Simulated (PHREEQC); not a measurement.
Make-up at 25 °C: 0.031 mol/kgw Cu(BF4)2, 0.0006 mol/kgw HCl and 0.001 mol/kgw Na2SO4. Closed to the air; pH follows from the charge balance.

Equilibrium calculation in PHREEQC: ion-association model, wateq4f.dat.

### Question
Give the saturation index SI = log(IAP/K) of Chalcanthite (CuSO4:5H2O), Tenorite (CuO), Cu(OH)2 (Cu(OH)2), CuF2:2H2O (CuF2:2H2O), before anything precipitates. Which could form?

### Answer
Chalcanthite -3.01; Tenorite -4.18; Cu(OH)2 -5.20; CuF2:2H2O -2.74. All of them are undersaturated. (pH 2.68.)

Real BF4- forms and hydrolyses slowly; the run takes it at equilibrium.
